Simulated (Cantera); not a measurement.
Standard-state values (1 bar) from the NASA 1993 polynomials, evaluated with Cantera. Values are per mole of reaction as written; species without (g) are pure solids or liquids, kept so even where they would boil at 1 bar.

**Question.** Between 300 and 1473 K, where is each reaction favourable under standard conditions?
- 2 CrN + 3 O2(g) + 3 H2(g) → 2 NH3(g) + 2 CrO3(g)
- 2 Cr2N + O(g) → N2O(g) + 4 Cr
- NH3(g) + O3(g) + Cr2N → 3 OH(g) + 2 CrN

**Answer.** 
- 2 CrN + 3 O2(g) + 3 H2(g) → 2 NH3(g) + 2 CrO3(g): ΔG° is -394 kJ at 300 K and -133 kJ at 1473 K; it stays negative (K > 1). ΔH° is -492 kJ and ΔS° -243 J/K at 1473 K.
- 2 Cr2N + O(g) → N2O(g) + 4 Cr: ΔG° is 76 kJ at 300 K and 74 kJ at 1473 K; it stays positive (K < 1). ΔH° is 62 kJ and ΔS° -8 J/K at 1473 K.
- NH3(g) + O3(g) + Cr2N → 3 OH(g) + 2 CrN: ΔG° is -126 kJ at 300 K and -300 kJ at 1473 K; it stays negative (K > 1). ΔH° is -82 kJ and ΔS° 149 J/K at 1473 K.
